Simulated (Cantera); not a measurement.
Cantera run:

```python
import numpy as np
import cantera as ct

gas_names = [...]  # 136 gases of nasa_gas.yaml made of C, H, N, O
cond_names = """
    C(gr) C6H6(L) C7H8(L) C8H18(L),n-octa H2O(s) H2O(L)
""".split()


# ... load() reads the species with a 1 bar reference pressure and builds the phases ...
atoms = {
    'C2H4': {'C': 2, 'H': 4},
    'O2': {'O': 2},
    'N2': {'N': 2},
}
top_T = {'C(gr)': 4500}  # K; cautious upper limits of use, not melting points


# ... equilibrate(T, P, feed) seeds the gas with the atoms and calls Mixture.equilibrate('TP', solver="vcs", rtol=1e-11, max_steps=5000) ...
results = []
feed = {'C2H4': 1, 'O2': 0.06, 'N2': 5.5}  # mol
T = 2173  # K
P = 8200000  # Pa
mix = equilibrate(T, P, feed)
results.append((T, P, feed, dict(zip(mix.species_names, mix.species_moles))))
x = sorted(zip(gas.X, gas.species_names), reverse=True)
print(f"T = {T:g} K  P = {P:g} Pa  gas = {mix.phase_moles(0):.4g} mol")
print("   x: " + "  ".join(f"{s} {v:.3e}" for v, s in x if v > 1e-05))
print("   condensed (mol): " + ("  ".join(f"{mix.phase(i).name} {mix.phase_moles(i):.4g}"
      for i in range(1, mix.n_phases) if mix.phase_moles(i) > 1e-12) or "none"))
```

It prints:

```
T = 2173 K  P = 8.2e+06 Pa  gas = 7.608 mol
   x: N2 7.165e-01  H2 2.526e-01  CO 1.575e-02  HCN 1.173e-02  CH4 1.459e-03  HNC 8.896e-04  C2H2,acetylene 5.574e-04  H 2.678e-04  NH3 1.358e-04  C2H4 3.196e-05  CH3 2.978e-05  CH3CN 2.795e-05  H2O 2.034e-05
   condensed (mol): C(gr) 1.763
```

Equilibrium computed with Cantera from the NASA thermochemical tables; the gas is ideal and each condensed phase is pure. The ideal-gas law is rough above about 30 bar.
